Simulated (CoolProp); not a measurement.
A single-stage vapour-compression cycle with the fluid: evaporating at 225.15 K (dew point), condensing at 271.15 K (bubble point), superheat 10 K, subcooling 2 K, compressor efficiency 0.6, no pressure losses. The same conditions are run with several fluids, on thermodynamics alone (safety and materials aside).

Computed with CoolProp (reference Helmholtz-energy equation of state of each fluid (propylene: Lemmon 2013; R1123: Akasaka 2020; nitrous oxide: Lemmon 2006; R115: Lemmon 2016; hydrogen chloride: Thol 2018; CH2F2 (R32): Tillner-Roth 1997)).

```
fluid              cooling COP  pressure ratio  discharge temperature (K)  refrigerating effect (kJ/kg)  volumetric capacity (kJ/m³)
-----------------  -----------  --------------  -------------------------  ----------------------------  ---------------------------
propylene                 2.46            5.52                      336.1                           352                          778
R1123                     2.35            5.34                      327.8                           163                         1380
nitrous oxide             2.17            4.24                      372.8                           247                         4260
R115                      2.36            6.16                      298.4                          92.6                          505
hydrogen chloride         2.21            4.32                      421.6                           328                         3790
CH2F2 (R32)               2.36            6.27                      393.3                           314                         1060
```
